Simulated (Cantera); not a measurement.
Input (Python, Cantera) and output of one run.

```python
import numpy as np
import cantera as ct

gas_names = """
    AL ALN ALO ALO2 AL2 AL2O AL2O2 Mg MgN MgO Mg2 N NO NO2 NO3 N2 N2O O O2 O3
""".split()
cond_names = """
    AL(cr) AL(L) ALN(s) AL2O3(a) AL2O3(L) Mg(cr) Mg(L) MgAL2O4(s) MgAL2O4(L) MgO(s) MgO(L)
""".split()


def load(file, names, dense=False):
    # The tables refer to 1 bar. Condensed volumes are neglected.
    table = {s.name: s for s in ct.Species.list_from_file(file)}
    out = []
    for n in names:
        d = dict(table[n].input_data)
        d["thermo"] = dict(d["thermo"], **{"reference-pressure": 1e5})
        if dense:
            d["equation-of-state"] = {"model": "constant-volume", "density": "1e6 g/cm^3"}
        out.append(ct.Species.from_dict(d))
    return out


gas = ct.Solution(thermo="ideal-gas", species=load("nasa_gas.yaml", gas_names))
cond = {s.name: ct.Solution(thermo="fixed-stoichiometry", species=[s], name=s.name)
        for s in load("nasa_condensed.yaml", cond_names, dense=True)}
atoms = {
    'Al2O3': {'AL': 2, 'O': 3},
    'MgO': {'Mg': 1, 'O': 1},
    'N2': {'N': 2},
}
top_T = {'ALN(s)': 2750}  # K; cautious upper limits of use, not melting points


def equilibrate(T, P, feed):
    n = {}
    for name, mol in feed.items():
        for a, k in atoms[name].items():
            n[a] = n.get(a, 0.0) + k * mol
    gas.TPX = T, P, n
    mass = sum(n.values()) * gas.mean_molecular_weight
    gas.equilibrate("TP")
    valid = [c for c in cond.values() if c.min_temp <= T <= top_T.get(c.name, c.max_temp)]
    mix = ct.Mixture([(gas, mass / gas.mean_molecular_weight)] + [(c, 0.0) for c in valid])
    mix.T, mix.P = T, P
    mix.equilibrate("TP", solver="vcs", rtol=1e-11, max_steps=5000)
    return mix


results = []
feed = {'Al2O3': 1, 'MgO': 1.3, 'N2': 8.7}  # mol
P = 10000  # Pa
for T in [1473, 1548, 1623, 1698, 1773, 1848, 1923, 1998, 2073, 2148, 2223, 2298, 2373]:
    mix = equilibrate(T, P, feed)
    results.append((T, P, feed, dict(zip(mix.species_names, mix.species_moles))))

top = {s: max(r[3][s] / sum(r[3][g] for g in gas_names) for r in results) for s in gas_names}
cols = sorted((s for s in top if top[s] > 0.0001), key=lambda s: -top[s])[:9]
seen = [c for c in cond_names if any(r[3].get(c, 0) > 1e-12 for r in results)]
print("log10 of partial pressures in bar; condensed amounts in mol")
print(f"{'T/K':>10s}" + "".join(f"{s[:9]:>10s}" for s in cols + seen))
for T, P, feed, n in results:
    ng = sum(n[g] for g in gas_names)
    print(f"{T:10.4g}" + "".join(f"{np.log10(max(n[s] / ng * P / 1e5, 1e-99)):10.3f}" for s in cols)
          + "".join(f"{n.get(c, 0):10.4g}" for c in seen))
```

Result:

```
log10 of partial pressures in bar; condensed amounts in mol
       T/K        N2        Mg        NO        O2         O MgAL2O4(s    MgO(s)
      1473    -1.000    -9.134    -9.136   -12.113   -11.611         1       0.3
      1548    -1.000    -8.423    -8.428   -11.011   -10.623         1       0.3
      1623    -1.000    -7.778    -7.788   -10.015    -9.729         1       0.3
      1698    -1.000    -7.188    -7.207    -9.114    -8.916         1       0.3
      1773    -1.000    -6.646    -6.679    -8.296    -8.176         1       0.3
      1848    -1.000    -6.144    -6.200    -7.556    -7.501         1    0.2999
      1923    -1.000    -5.675    -5.764    -6.886    -6.885         1    0.2998
      1998    -1.000    -5.236    -5.368    -6.281    -6.322         1    0.2995
      2073    -1.000    -4.823    -5.009    -5.735    -5.807         1    0.2987
      2148    -1.000    -4.432    -4.681    -5.240    -5.335         1    0.2968
      2223    -1.001    -4.063    -4.381    -4.791    -4.901         1    0.2924
      2298    -1.002    -3.714    -4.107    -4.381    -4.499         1    0.2829
      2373    -1.003    -3.384    -3.854    -4.004    -4.127         1     0.263
```

Cantera equilibrium calculation (NASA polynomials, part measured and part estimated; ideal gas, pure solids and liquids). Mutual solubility and eutectic melting of coexisting phases are not modelled. Condensed phases not in the tables: alloys, solid solutions and most ternary compounds.
